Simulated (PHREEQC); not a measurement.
PHREEQC input (ion-association model, phreeqc.dat):

```
SOLUTION 1
  temp 25
  units mol/kgw
  pH 7 charge
  N(5) 0.036
  Si 2.6e-07
  P 0.013
  K 0.013
END
```

Output (species under 1e-08 mol/kgw left out):

```
Initial solution 1.

-----------------------------Solution composition------------------------------

	Elements           Molality       Moles

	K                 1.300e-02   1.300e-02
	N(5)              3.600e-02   3.600e-02
	P                 1.300e-02   1.300e-02
	Si                2.600e-07   2.600e-07

----------------------------Description of solution----------------------------

                                       pH  =   1.642      Charge balance
                                       pe  =   4.000
    Specific Conductance (µS/cm,  25°C)  = 11346
                        Density (g/cm³)  =   0.99932
                               Volume (L)  =   1.00472
                        Activity of water  =   0.998
                 Ionic strength (mol/kgw)  =   3.942e-02
                       Mass of water (kg)  =   1.000e+00
                 Total alkalinity (eq/kg)  =  -3.600e-02
                       Temperature (°C)  =  25.00
                  Electrical balance (eq)  =  -1.532e-15
 Percent error, 100*(Cat-|An|)/(Cat+|An|)  =  -0.00
                               Iterations  =  11
                                  Total H  = 1.110744e+02
                                  Total O  = 5.566622e+01

----------------------------Distribution of species----------------------------

                                               Log       Log       Log    mole V
   Species          Molality    Activity  Molality  Activity     Gamma  cm³/mol

   H+              2.642e-02   2.281e-02    -1.578    -1.642    -0.064      0.00
   H2O             5.551e+01   9.985e-01     1.744    -0.001     0.000     18.07
K             1.300e-02
   K+              1.300e-02   1.077e-02    -1.886    -1.968    -0.082      9.15
N(5)          3.600e-02
   NO3-            3.600e-02   2.962e-02    -1.444    -1.528    -0.085     29.65
P             1.300e-02
   H3PO4           9.580e-03   9.667e-03    -2.019    -2.015     0.004     47.41
   H2PO4-          3.420e-03   2.879e-03    -2.466    -2.541    -0.075     33.41
   HPO4-2          1.583e-08   7.835e-09    -7.801    -8.106    -0.305      7.34
Si            2.600e-07
   H4SiO4          2.600e-07   2.624e-07    -6.585    -6.581     0.004     52.08

------------------------------Saturation indices-------------------------------

  Phase               SI** log IAP   log K(298 K,   1 atm)

  Chalcedony       -3.03     -6.58   -3.55  SiO2
  H2(g)           -11.33    -14.43   -3.10  H2
  H2O(g)           -1.50     -0.00    1.50  H2O
  O2(g)           -60.62    -63.51   -2.89  O2
  Quartz           -2.60     -6.58   -3.98  SiO2
  SiO2(a)          -3.87     -6.58   -2.71  SiO2

**For a gas, SI = log10(fugacity). Fugacity = pressure * phi / 1 atm.
  For ideal gases, phi = 1.
```

No solid was allowed to form. Rows of some solids may be left out of the saturation table. The pe isn't typed and stays at its default of 4, so the indices of metals, sulfur and redox gases mean little.
